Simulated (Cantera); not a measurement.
Mixture: C2H4 : O2 : N2 = 1 : 5.88 : 22.1 (molar parts), equivalence ratio 0.51, at 1.50 bar, adiabatic and at constant pressure. Ignition delay is the time to a rise of 400 K.

Model: GRI-Mech 3.0 (53 species, 325 reactions), integrated in Cantera. GRI-Mech 3.0 was tuned for natural gas; its chemistry of ethylene as a main component is partial and can be far from experiment. Where the delays flatten at high temperature, the 400 K rule measures the pace of heat release, not the induction time.

Task: What does this change do: 1.5 parts CO2 added?

Result: 
| quantity | before | after |
|---|---|---|
| delay at 1100 K | 5.64 ms | 6.32 ms |
| delay at 1200 K | 0.358 ms | 0.387 ms |
| delay at 1300 K | 94.2 µs | 99.2 µs |
| delay at 1400 K | 47.4 µs | 49.8 µs |
| delay at 1500 K | 29.2 µs | 30.7 µs |
| apparent activation energy between 1450 and 1550 K | 80 kJ/mol | 79 kJ/mol |

Task: What does this change do: O2 5.88 to 7.7 parts?

Result: 
```csv
quantity,before,after
delay at 1100 K,5.64 ms,4.24 ms
delay at 1200 K,0.358 ms,0.303 ms
delay at 1300 K,94.2 µs,88.6 µs
delay at 1400 K,47.4 µs,45.4 µs
delay at 1500 K,29.2 µs,28.2 µs
apparent activation energy between 1450 and 1550 K,80 kJ/mol,79 kJ/mol
```
